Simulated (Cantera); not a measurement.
A Cantera script and what it prints.

```python
import numpy as np
import cantera as ct

gas_names = """
    O3 BF3 B3O3F3 O2 F
""".split()
cond_names = """
    B(b) B(L)
""".split()


# ... load() reads the species with a 1 bar reference pressure and builds the phases ...
species = {s.name: s for s in load("nasa_gas.yaml", gas_names) + load("nasa_condensed.yaml", cond_names)}
# Each term lists the table entries of one substance; the one whose range holds T is used.
reactions = {
    'O3(g) + 2 B + BF3(g) = B3O3F3(g)':
        [(-1, ['O3']), (-2, ['B(b)', 'B(L)']), (-1, ['BF3']), (1, ['B3O3F3'])],
    '2 B3O3F3(g) = 3 O2(g) + 6 B + 6 F(g)':
        [(-2, ['B3O3F3']), (3, ['O2']), (6, ['B(b)', 'B(L)']), (6, ['F'])],
}


def pick(names, T):
    return next(species[n] for n in names if species[n].thermo.min_temp <= T <= species[n].thermo.max_temp)


results = []
for label, terms in reactions.items():
    print(label)
    print("     T/K   dH/kJ  dS/(J/K)   dG/kJ   log10 K")
    for T in [300, 523, 573, 623, 673, 723, 773, 823]:
        used = [(nu, pick(names, T)) for nu, names in terms]
        dH = sum(nu * s.thermo.h(T) for nu, s in used) / 1e6
        dS = sum(nu * s.thermo.s(T) for nu, s in used) / 1e3
        dG = dH - T * dS / 1e3
        logK = -dG * 1e6 / (ct.gas_constant * T * np.log(10))
        results.append((label, T, dH, dS, dG, logK, [s.name for _, s in used]))
        print(f"{T:8g} {dH:8.1f} {dS:8.1f} {dG:8.1f} {logK:8.2f}")
```

Result:

```
O3(g) + 2 B + BF3(g) = B3O3F3(g)
     T/K   dH/kJ  dS/(J/K)   dG/kJ   log10 K
     300  -1371.3   -162.6  -1322.5   230.27
     523  -1370.6   -160.8  -1286.5   128.48
     573  -1370.4   -160.4  -1278.5   116.54
     623  -1370.2   -160.1  -1270.4   106.52
     673  -1369.9   -159.7  -1262.4    97.98
     723  -1369.7   -159.3  -1254.5    90.63
     773  -1369.4   -159.0  -1246.5    84.23
     823  -1369.1   -158.6  -1238.6    78.61
2 B3O3F3(g) = 3 O2(g) + 6 B + 6 F(g)
     T/K   dH/kJ  dS/(J/K)   dG/kJ   log10 K
     300   5206.7    918.4   4931.2  -858.58
     523   5217.1    945.0   4722.9  -471.69
     573   5218.6    947.7   4675.5  -426.21
     623   5219.8    949.8   4628.1  -388.03
     673   5220.9    951.4   4580.6  -355.51
     723   5221.8    952.7   4533.0  -327.49
     773   5222.5    953.7   4485.3  -303.08
     823   5223.1    954.4   4437.6  -281.64
```

Source: NASA polynomial tables (part measured, part estimated), evaluated in Cantera. Condensed species are held in their standard states even where they would react or evaporate.
